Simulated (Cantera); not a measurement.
A closed system holds: 1 mol TEOS, 2.6 mol N₂O, a varied amount of H₂, at 100 Torr.

These are equilibrium values from Cantera (NASA tables, ideal gas, pure condensed phases), not measurements of a reactor. Candidate condensed phases: C, C₆H₆, C₇H₈, C₈H₁₈, H₂O, Si, SiC, SiO₂, Si₂N₂O, Si₃N₄; 151 gas species. The feed counts by its element totals alone. Mutual solubility and eutectic melting of coexisting phases are not modelled. The tables hold silica as quartz up to 1696 K and as liquid above; real silica turns to tridymite and cristobalite and melts near 1996 K. Rates play no part.

Stable condensed phases, one row left out:

```
T in °C \ n(H₂) in mol
         6.2  10  14  18  22  26  30  34
   1302    A   A   A   A   A   A   A   A
   1252    A   A   A   A   A   A   A   A
   1202    A   A   A   A   A   A   A   A
   1152    A   A   A   A   A   A   A   A
   1052    B   B   B   B   B   B   C   C
   1002    B   B   B   B   B   B   B   B
    952    B   B   B   B   B   B   B   B
    902    B   B   B   B   B   B   B   B
    852    B   B   B   B   B   B   B   B
    802    B   B   B   B   B   B   B   B
    752    B   B   B   B   B   B   B   B
    702    B   B   B   B   B   B   B   B
```

A: C + Si₂N₂O; B: C + SiO₂; C: C + SiO₂ + Si₂N₂O.

Question: Give the row for 1102 °C.

Answer: 6.2: C + SiO₂ + Si₂N₂O; 10: C + SiO₂ + Si₂N₂O; 14: C + Si₂N₂O; 18: C + Si₂N₂O; 22: C + Si₂N₂O; 26: C + Si₂N₂O; 30: C + Si₂N₂O; 34: C + Si₂N₂O.
